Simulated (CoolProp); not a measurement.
The fluid at 298.15 K and 0.225 MPa is compressed adiabatically to 1.21 MPa with isentropic efficiency 0.7. The same conditions are run with several fluids, on thermodynamics alone (safety and materials aside).

The numbers come from the reference Helmholtz-energy equation of state of each fluid (C2F6 (R116): Lemmon 2006; CHF3 (R23): Penoncello 2003; dry air: Lemmon 2000; CF3OCH3 (HFE-143m): Akasaka 2012; carbonyl sulfide: Lemmon 2006) in CoolProp. Blends and air are pseudo-pure fits.

Question: Rank C2F6 (R116), CHF3 (R23), dry air, CF3OCH3 (HFE-143m), carbonyl sulfide by work (kJ/kg), highest first.

Answer: dry air (264), carbonyl sulfide (113), CHF3 (R23) (95.0), CF3OCH3 (HFE-143m) (58.1), C2F6 (R116) (44.1)

```json
[
 {"fluid": "C2F6 (R116)", "final temperature (K)": "357.2", "final density (kg/m³)": "60.3"},
 {"fluid": "CHF3 (R23)", "final temperature (K)": "418.9", "final density (kg/m³)": "25.0"},
 {"fluid": "dry air", "final temperature (K)": "557.2", "final density (kg/m³)": "7.53"},
 {"fluid": "CF3OCH3 (HFE-143m)", "final temperature (K)": "369.1", "final density (kg/m³)": "46.2"},
 {"fluid": "carbonyl sulfide", "final temperature (K)": "455.7", "final density (kg/m³)": "19.9"}
]
```
